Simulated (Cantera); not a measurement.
An adiabatic, constant-pressure homogeneous reactor starts with C₂H₄ : O₂ : N₂ = 1 : 2.8 : 7.52 (molar parts), equivalence ratio 1.1, at 1750 K and 10.0 bar.

Cantera simulation using GRI-Mech 3.0 (53 species, 325 reactions); the numbers are that mechanism's predictions, not measurements. GRI-Mech 3.0 was tuned for natural gas; its chemistry of ethylene as a main component is partial and can be far from experiment. Above 3000 K some thermodynamic fits are extrapolated.

Predict: time of steepest temperature rise; temperature at 3.00 s; equilibrium temperature; x(O₂) at 3.00 s; x(NO) at 3.00 s; x(CO) at 3.00 s.


| Item | Result |
|---|---|
| time of steepest temperature rise | 1.54 µs |
| temperature at 3.00 s | 3243 K |
| equilibrium temperature | 3243 K |
| x(O₂) at 3.00 s | 0.0245 (gas-phase equilibrium 0.0245) |
| x(NO) at 3.00 s | 0.0187 (gas-phase equilibrium 0.0187) |
| x(CO) at 3.00 s | 0.0976 (gas-phase equilibrium 0.0976) |
